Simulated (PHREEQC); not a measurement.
## Brackish or sea water: speciation

Synthetic water in mg/kgw, 20 °C, pH 7.12, pe 2: Na 3150; K 249; Ca 78.5; Mg 541; Cl 5810; S(6) as SO4 1260; Alkalinity as HCO3 12.5; Sr 102; Br 129; Ba 2.75.

Cl is adjusted to close the charge balance.
Valence states are taken as typed.

The numbers come from PHREEQC with the ion-association model, phreeqc.dat.

Each row changes one thing in this solution. No solid was allowed to form.

```csv
case,ionic strength (mol/kgw),Mg+2 (mol/kgw),SO4-2 (mol/kgw),MgSO4 (mol/kgw),NaSO4- (mol/kgw),CaSO4 (mol/kgw),SI of Celestite (SrSO4),SI of Gypsum (CaSO4:2H2O)
as made,0.216,0.0192,0.00814,0.00299,0.00154,0.000211,+0.52,-1.31
temperature from 20 to 90 °C at the same typed pH,___,0.0164,0.00554,0.00582,___,0.000169,+0.66,-1.39
S(6) from 1260 to 630 mg/kgw,0.217,0.0207,0.00400,0.00157,___,0.000109,+0.23,-1.60
pH from 7.12 to 7.42 at the same alkalinity,0.216,0.0192,0.00814,0.00299,0.00154,0.000211,+0.52,-1.31
Ba from 2.75 to 1.38 mg/kgw,0.216,0.0192,0.00814,0.00299,0.00154,0.000211,+0.52,-1.31
```

Task: What belongs in the gaps?

Result: 
- temperature from 20 to 90 °C at the same typed pH, ionic strength (mol/kgw): 0.205
- temperature from 20 to 90 °C at the same typed pH, NaSO4- (mol/kgw): 0.00130
- S(6) from 1260 to 630 mg/kgw, NaSO4- (mol/kgw): 0.000760

Some of these states are supersaturated (in Barite, Celestite, for instance). Away from 25 °C the constants follow the database's enthalpies or fits; those with neither stay at their 25 °C values.
